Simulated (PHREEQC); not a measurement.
# Reverse-osmosis reject: an equilibrium model

Model water analysis in mg/kgw, 25 °C, pH 7.09, pe 12.2:

| constituent | mg/kgw |
|---|---|
| Na | 270 |
| K | 0.77 |
| Ca | 124 |
| Mg | 74.8 |
| Cl | 221 |
| S(6) as SO4 | 871 |
| Alkalinity as HCO3 | 230 |
| Sr | 1.05 |
| Ba | 1.81 |

Valence states are taken as typed.

The numbers come from PHREEQC with the ion-association model, phreeqc.dat.

Precipitation was switched off in this run.

### Question
What ionic strength, specific conductance does the model give?

### Answer
ionic strength 0.0339 mol/kgw; specific conductance 2380 µS/cm.

### Question
In which forms is K present?

### Answer
K+ 98 %, KSO4- 2.5 % of the K.

Examples of supersaturated solids here: Barite. Others may be too. Species that the database lacks are ignored.
